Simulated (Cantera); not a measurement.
**Gas-phase reforming**

An isothermal, constant-pressure homogeneous reactor starts with 20.5 % CH4, 76.0 % CO2, 3.49 % N2, at 1500 K and 100.0 Torr.

Cantera simulation using GRI-Mech 3.0 (53 species, 325 reactions); the numbers are that mechanism's predictions, not measurements.

```
t (s)        x CH4  x CO2    x C2H4     x CH2       x O      x H
--------  --------  -----  --------  --------  --------  -------
2.00e-5      0.205  0.760    <1e-12    <1e-12    <1e-12  3.06e-8
6.32e-5      0.205  0.760  3.12e-11    <1e-12    <1e-12  3.06e-8
0.000200     0.205  0.760   1.21e-9  5.80e-12    <1e-12  3.07e-8
0.000632     0.205  0.760   4.03e-8  5.39e-11    <1e-12  3.13e-8
0.00200      0.205  0.760   1.19e-6  4.55e-10    <1e-12  3.72e-8
0.00632      0.205  0.760   2.36e-5   2.24e-9    <1e-12  6.69e-8
0.0200       0.204  0.759  0.000276   7.02e-9    <1e-12  1.89e-7
0.0632       0.198  0.756   0.00192   1.41e-8  1.43e-12  7.79e-7
0.200        0.179  0.740   0.00335   1.24e-8  3.34e-12  2.22e-6
0.632        0.139  0.684   0.00180   1.09e-8  5.20e-12  3.85e-6
2.00        0.0737  0.549  0.000831   1.62e-8  8.59e-12  4.75e-6
6.32        0.0179  0.398  0.000218   2.20e-8  1.75e-11  9.51e-6
20.0       0.00995  0.304  0.000106   7.78e-9  2.70e-11  1.35e-5
63.2       0.00437  0.246   2.19e-5   1.59e-9  4.91e-11  1.52e-5
200       0.000332  0.229   1.51e-7  7.44e-11  6.23e-11  1.56e-5
```
x: mole fraction; the columns are a selection and need not sum to one.

Equilibrium at this temperature and pressure: CH4 4.32e-10, CO2 0.229, C2H4 <1e-12, CH2 <1e-12, O 7.56e-11, H 1.73e-5 (gas phase only).
